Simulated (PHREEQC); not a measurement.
Predominance of Fe at 25 °C: total Fe 1e-06 mol/kgw, in an inert sodium salt; pH is set by adding NaOH or an inert acid, and the ionic strength runs from 0.10 to 0.23 mol/kgw over the map. No CO2 enters from the air. The second axis is log10 of total F in mol/kgw; Fe is present as Fe(3), under 0.21 atm of O2. Solids allowed: Hematite. Others were left out.  Each point names the form that holds most of the Fe.

The numbers come from PHREEQC with the ion-association model, wateq4f.dat.

```
log total F | pH from 1 to 9 in steps of 0.67
  -2.6 | C  D  D  E  A  A  A  A  A  A  A  A  A
  -3.1 | C  C  D  A  A  A  A  A  A  A  A  A  A
  -3.6 | C  C  A  A  A  A  A  A  A  A  A  A  A
  -4.1 | B  C  A  A  A  A  A  A  A  A  A  A  A
  -4.6 | B  B  A  A  A  A  A  A  A  A  A  A  A
  -5.1 | B  B  A  A  A  A  A  A  A  A  A  A  A
  -5.6 | B  B  A  A  A  A  A  A  A  A  A  A  A
  -6.1 | B  B  A  A  A  A  A  A  A  A  A  A  A
  -6.6 | B  B  A  A  A  A  A  A  A  A  A  A  A
  -7.1 | B  B  A  A  A  A  A  A  A  A  A  A  A
  -7.6 | B  B  A  A  A  A  A  A  A  A  A  A  A
  -8.1 | B  B  A  A  A  A  A  A  A  A  A  A  A
  -8.6 | B  B  A  A  A  A  A  A  A  A  A  A  A
```

Key: A = Hematite (solid), B = Fe+3, C = FeF+2, D = FeF2+, E = FeF3 (aq).

Phases and species missing from the database can't appear, and slow reactions may keep a real system off this map. Fluoro complexes past AlF4- and FeF3 are missing from the database.
